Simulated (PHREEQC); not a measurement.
PHREEQC input (ion-association model, phreeqc.dat):

```
SOLUTION 1
  temp 25
  units mmol/kgw
  pH 7 charge
  F 10.671
  Na 0.091
  Si 0.93
END
```

Output:

```
Initial solution 1.

-----------------------------Solution composition------------------------------

	Elements           Molality       Moles

	F                 1.067e-02   1.067e-02
	Na                9.100e-05   9.100e-05
	Si                9.300e-04   9.300e-04

----------------------------Description of solution----------------------------

                                       pH  =   2.573      Charge balance
                                       pe  =   4.000
    Specific Conductance (µS/cm,  25°C)  = 1010
                        Density (g/cm³)  =   0.99719
                               Volume (L)  =   1.00305
                        Activity of water  =   1.000
                 Ionic strength (mol/kgw)  =   3.857e-03
                       Mass of water (kg)  =   1.000e+00
                 Total alkalinity (eq/kg)  =  -1.058e-02
                       Temperature (°C)  =  25.00
                  Electrical balance (eq)  =  -2.168e-18
 Percent error, 100*(Cat-|An|)/(Cat+|An|)  =  -0.00
                               Iterations  =  15
                                  Total H  = 1.110194e+02
                                  Total O  = 5.550625e+01

----------------------------Distribution of species----------------------------

                                               Log       Log       Log    mole V
   Species          Molality    Activity  Molality  Activity     Gamma  cm³/mol

   H+              2.845e-03   2.675e-03    -2.546    -2.573    -0.027      0.00
   OH-             4.049e-12   3.783e-12   -11.393   -11.422    -0.030     -4.08
   H2O             5.551e+01   9.998e-01     1.744    -0.000     0.000     18.07
F             1.067e-02
   HF              4.033e-03   4.037e-03    -2.394    -2.394     0.000     12.50
   F-              1.077e-03   1.006e-03    -2.968    -2.997    -0.030     -1.29
   SiF6-2          9.212e-04   7.069e-04    -3.036    -3.151    -0.115     42.69
   HF2-            1.667e-05   1.558e-05    -4.778    -4.807    -0.029     22.09
   NaF             4.922e-08   4.927e-08    -7.308    -7.307     0.000      7.26
H(0)          1.012e-16
   H2              5.062e-17   5.066e-17   -16.296   -16.295     0.000     28.61
Na            9.100e-05
   Na+             9.095e-05   8.509e-05    -4.041    -4.070    -0.029     -1.43
   NaF             4.922e-08   4.927e-08    -7.308    -7.307     0.000      7.26
   NaOH            3.216e-26   3.219e-26   -25.493   -25.492     0.000     (0)
O(0)          0.000e+00
   O2              0.000e+00   0.000e+00   -59.790   -59.790     0.000     30.40
Si            9.300e-04
   SiF6-2          9.212e-04   7.069e-04    -3.036    -3.151    -0.115     42.69
   H4SiO4          8.776e-06   8.784e-06    -5.057    -5.056     0.000     52.08
   H3SiO4-         5.179e-13   4.841e-13   -12.286   -12.315    -0.029     28.00
   H2SiO4-2        1.601e-23   1.231e-23   -22.796   -22.910    -0.114     (0)

------------------------------Saturation indices-------------------------------

  Phase               SI** log IAP   log K(298 K,   1 atm)

  Chalcedony       -1.50     -5.06   -3.55  SiO2
  H2(g)           -13.19    -16.30   -3.10  H2
  H2O(g)           -1.50     -0.00    1.50  H2O
  O2(g)           -56.90    -59.79   -2.89  O2
  Quartz           -1.08     -5.06   -3.98  SiO2
  SiO2(a)          -2.34     -5.06   -2.71  SiO2

**For a gas, SI = log10(fugacity). Fugacity = pressure * phi / 1 atm.
  For ideal gases, phi = 1.
```

This is a speciation only: nothing precipitates in the calculation. SiF6-2 is the database's only silicon fluoride. Rows of some solids may be left out of the saturation table. The pe isn't typed and stays at its default of 4, so the indices of metals, sulfur and redox gases mean little. The printed conductance leaves out ions that have no diffusion coefficient in the database.
